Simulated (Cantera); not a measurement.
Stirred combustor or abatement burner

A perfectly stirred reactor is fed with C2H4 : O2 : N2 = 1 : 2.73 : 23.7 (molar parts), at 82000 Pa; it is adiabatic with a 475 K inlet, and is followed from long to short residence time, starting on the burning branch (τ in s: 0.093, 0.033, 0.012, 0.0042, 0.0015, 0.00054, 0.00019, 6.9e-05, 2.5e-05, 8.8e-06).

Computed with Cantera and GRI-Mech 3.0 (53 species, 325 reactions). GRI-Mech 3.0 was tuned for natural gas; its chemistry of ethylene as a main component is partial and can be far from experiment.

```json
[
 {"τ (s)": "0.093", "T (K)": "1672", "x C2H4": "6.81e-6", "x O2": "0.000750", "x H2": "0.00534", "x NO": "9.56e-5", "x HO2": "2.17e-7", "x CH3": "1.17e-6", "x CH2O": "7.21e-7"},
 {"τ (s)": "0.033", "T (K)": "1656", "x C2H4": "1.27e-5", "x O2": "0.00141", "x H2": "0.00566", "x NO": "9.75e-5", "x HO2": "4.13e-7", "x CH3": "1.82e-6", "x CH2O": "1.19e-6"},
 {"τ (s)": "0.012", "T (K)": "1632", "x C2H4": "2.44e-5", "x O2": "0.00239", "x H2": "0.00610", "x NO": "8.82e-5", "x HO2": "7.26e-7", "x CH3": "3.18e-6", "x CH2O": "2.03e-6"},
 {"τ (s)": "0.0042", "T (K)": "1599", "x C2H4": "5.21e-5", "x O2": "0.00390", "x H2": "0.00662", "x NO": "6.83e-5", "x HO2": "1.27e-6", "x CH3": "6.40e-6", "x CH2O": "3.89e-6"},
 {"τ (s)": "0.0015", "T (K)": "1554", "x C2H4": "0.000125", "x O2": "0.00632", "x H2": "0.00710", "x NO": "4.41e-5", "x HO2": "2.36e-6", "x CH3": "1.47e-5", "x CH2O": "8.69e-6"},
 {"τ (s)": "0.00054", "T (K)": "1469", "x C2H4": "0.000445", "x O2": "0.0125", "x H2": "0.00776", "x NO": "1.72e-5", "x HO2": "7.22e-6", "x CH3": "4.78e-5", "x CH2O": "3.03e-5"},
 {"τ (s)": "0.00019", "T (K)": "475", "x C2H4": "0.0365", "x O2": "0.0995", "x H2": "<1e-12", "x NO": "<1e-12", "x HO2": "<1e-12", "x CH3": "<1e-12", "x CH2O": "<1e-12"},
 {"τ (s)": "6.9e-5", "T (K)": "475", "x C2H4": "0.0365", "x O2": "0.0995", "x H2": "<1e-12", "x NO": "<1e-12", "x HO2": "<1e-12", "x CH3": "<1e-12", "x CH2O": "<1e-12"},
 {"τ (s)": "2.5e-5", "T (K)": "475", "x C2H4": "0.0365", "x O2": "0.0995", "x H2": "<1e-12", "x NO": "<1e-12", "x HO2": "<1e-12", "x CH3": "<1e-12", "x CH2O": "<1e-12"},
 {"τ (s)": "8.8e-6", "T (K)": "475", "x C2H4": "0.0365", "x O2": "0.0995", "x H2": "<1e-12", "x NO": "<1e-12", "x HO2": "<1e-12", "x CH3": "<1e-12", "x CH2O": "<1e-12"}
]
```
x: mole fraction; the columns are a selection and need not sum to one.
